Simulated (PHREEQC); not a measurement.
PHREEQC input (ion-association model, phreeqc.dat):

```
SOLUTION 1
  temp 25
  units mol/kgw
  pH 7 charge
  F 0.128
  N(-3) 0.009
END
```

Output (species under 1e-08 mol/kgw left out):

```
Initial solution 1.

-----------------------------Solution composition------------------------------

	Elements           Molality       Moles

	F                 1.280e-01   1.280e-01
	N(-3)             9.000e-03   9.000e-03

----------------------------Description of solution----------------------------

                                       pH  =   2.163      Charge balance
                                       pe  =   4.000
    Specific Conductance (µS/cm,  25°C)  = 3661
                        Density (g/cm³)  =   0.99817
                               Volume (L)  =   1.00455
                        Activity of water  =   0.998
                 Ionic strength (mol/kgw)  =   1.667e-02
                       Mass of water (kg)  =   1.000e+00
                 Total alkalinity (eq/kg)  =  -1.190e-01
                       Temperature (°C)  =  25.00
                  Electrical balance (eq)  =  -2.848e-11
 Percent error, 100*(Cat-|An|)/(Cat+|An|)  =  -0.00
                               Iterations  =   8
                                  Total H  = 1.111674e+02
                                  Total O  = 5.550622e+01

----------------------------Distribution of species----------------------------

                                               Log       Log       Log    mole V
   Species          Molality    Activity  Molality  Activity     Gamma  cm³/mol

   H+              7.671e-03   6.873e-03    -2.115    -2.163    -0.048      0.00
   H2O             5.551e+01   9.976e-01     1.744    -0.001     0.000     18.07
F             1.280e-01
   HF              1.065e-01   1.069e-01    -0.973    -0.971     0.002     12.50
   F-              1.183e-02   1.037e-02    -1.927    -1.984    -0.057     -1.22
   HF2-            4.837e-03   4.254e-03    -2.315    -2.371    -0.056     22.15
N(-3)         9.000e-03
   NH4+            9.000e-03   7.847e-03    -2.046    -2.105    -0.060     18.04

------------------------------Saturation indices-------------------------------

  Phase               SI** log IAP   log K(298 K,   1 atm)

  H2(g)           -12.37    -15.48   -3.10  H2
  H2O(g)           -1.50     -0.00    1.50  H2O
  NH3(g)          -10.98     -9.19    1.80  NH3
  O2(g)           -58.54    -61.43   -2.89  O2

**For a gas, SI = log10(fugacity). Fugacity = pressure * phi / 1 atm.
  For ideal gases, phi = 1.
```

Precipitation was switched off in this run. Complexes and solids missing from the database can't appear. Rows of some solids may be left out of the saturation table. The pe isn't typed and stays at its default of 4, so the indices of metals, sulfur and redox gases mean little. The printed conductance leaves out ions that have no diffusion coefficient in the database.
